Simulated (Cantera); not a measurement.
Adiabatic ignition

An adiabatic, constant-volume homogeneous reactor starts with C₂H₄ : O₂ : N₂ = 1 : 1.36 : 5.13 (molar parts), equivalence ratio 2.2, at 1050 K and 210 Torr.

Detailed kinetics in Cantera: GRI-Mech 3.0 (53 species, 325 reactions). GRI-Mech 3.0 was tuned for natural gas; its chemistry of ethylene as a main component is partial and can be far from experiment.

```
t (s)     T (K)  P (bar)  x C₂H₄     x O₂    x NO₂    x CH₂O   x C₂H    x H₂O₂     x H₂O
--------  -----  -------  ------  -------  -------  --------  ------  --------  --------
1.00e-6    1050    0.280   0.134    0.182   <1e-12    <1e-12  <1e-12    <1e-12    <1e-12
2.45e-6    1050    0.280   0.134    0.182   <1e-12    <1e-12  <1e-12    <1e-12    <1e-12
6.02e-6    1050    0.280   0.134    0.182   <1e-12    <1e-12  <1e-12    <1e-12    <1e-12
1.48e-5    1050    0.280   0.134    0.182   <1e-12    <1e-12  <1e-12    <1e-12    <1e-12
3.62e-5    1050    0.280   0.134    0.182   <1e-12    <1e-12  <1e-12    <1e-12    <1e-12
8.88e-5    1050    0.280   0.134    0.182   <1e-12    <1e-12  <1e-12    <1e-12    <1e-12
0.000218   1050    0.280   0.134    0.182   <1e-12    <1e-12  <1e-12    <1e-12    <1e-12
0.000534   1050    0.280   0.134    0.182   <1e-12    <1e-12  <1e-12    <1e-12    <1e-12
0.00131    1050    0.280   0.134    0.182   <1e-12  1.40e-12  <1e-12    <1e-12    <1e-12
0.00321    1050    0.280   0.134    0.182   <1e-12  7.46e-12  <1e-12    <1e-12  5.08e-12
0.00788    1050    0.280   0.134    0.182   <1e-12  7.64e-11  <1e-12    <1e-12  5.17e-11
0.0193     1050    0.280   0.134    0.182   <1e-12   6.12e-9  <1e-12  1.97e-12   4.16e-9
0.0474     2655    0.873  <1e-12  3.16e-5  2.71e-9   1.02e-8  <1e-12   3.15e-9    0.0621
0.116      2655    0.873  <1e-12  3.16e-5  2.68e-9   1.02e-8  <1e-12   3.15e-9    0.0621
0.285      2655    0.873  <1e-12  3.16e-5  2.68e-9   1.02e-8  <1e-12   3.15e-9    0.0621
0.700      2655    0.873  <1e-12  3.16e-5  2.68e-9   1.02e-8  <1e-12   3.15e-9    0.0621
```
x: mole fraction; the columns are a selection and need not sum to one.

```json
{
 "time_of_steepest_temperature_rise": "35.6 ms",
 "temperature at 0.700 s": "2655 K",
 "equilibrium_temperature": "2655 K",
 "x(C₂H₄) at 0.700 s": "<1e-12 (gas-phase equilibrium <1e-12)",
 "x(O₂) at 0.700 s": "3.16e-5 (gas-phase equilibrium 3.16e-5)",
 "x(NO₂) at 0.700 s": "2.68e-9 (gas-phase equilibrium 2.68e-9)"
}
```
